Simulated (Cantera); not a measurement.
## SiH₄ + HCl + H₂ + C₃H₈ (silicon carbide growth)

Feed: 1 mol SiH₄, 1.5 mol HCl, 4.3 mol H₂, 0.0044 mol C₃H₈.

These are equilibrium values from Cantera (NASA tables, ideal gas, pure condensed phases), not measurements of a reactor. Candidate condensed phases: C, C₆H₆, C₇H₈, C₈H₁₈, Si, SiC; 109 gas species. Mutual solubility and eutectic melting of coexisting phases are not modelled. The tables' values for SiCl₃ are old estimates. Kinetics and transport are ignored.

Stable condensed phases:

```
T in °C \ P in Pa
            100    220    460   1000   2200   4600  10000  22000  46000 100000
   2200       A      A      A      A      A      A      B      B      B      C
   2050       A      A      A      A      B      B      C      C      C      C
   1900       A      A      B      B      C      C      C      C      C      C
   1750       B      C      C      C      C      C      C      C      C      C
   1600       C      C      C      C      C      C      C      C      C      C
   1450       C      C      C      C      C      C      C      C      C      C
   1300       C      C      C      C      C      C      C      C      C      C
   1150       C      C      C      C      C      C      C      C      C      C
   1000       C      C      C      C      C      C      C      C      C      C
```

A: gas only; B: Si; C: Si + SiC.
